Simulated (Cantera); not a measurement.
## Equilibrium for silicon carbide growth: SiCl₄ + C₂H₂ + H₂

Input: 1 mol SiCl₄, 1.3 mol C₂H₂, a varied amount of H₂, held at 3.40 mbar.

Equilibrium computed with Cantera from the NASA thermochemical tables; the gas is ideal and each condensed phase is pure. Candidate condensed phases: C, C₆H₆, C₇H₈, C₈H₁₈, Si, SiC; 109 gas species. The tables' values for SiCl₃ are old estimates. Kinetics and transport are ignored.

Stable condensed phases:

```
T in °C \ n(H₂) in mol
           63  100  170  280  460  760 1300
   1825     A    A    A    B    B    B    C
   1750     A    A    A    A    A    A    B
   1675     A    A    A    A    A    A    A
   1600     A    A    A    A    A    A    A
   1525     A    A    A    A    A    A    A
   1450     A    A    A    A    A    A    A
   1375     A    A    A    A    A    A    A
   1300     A    A    A    A    A    A    A
   1225     A    A    A    A    A    A    A
   1150     A    A    A    A    A    A    A
   1075     A    A    A    A    A    A    A
   1000     A    A    A    A    A    A    A
```

A: C + SiC; B: C; C: gas only.
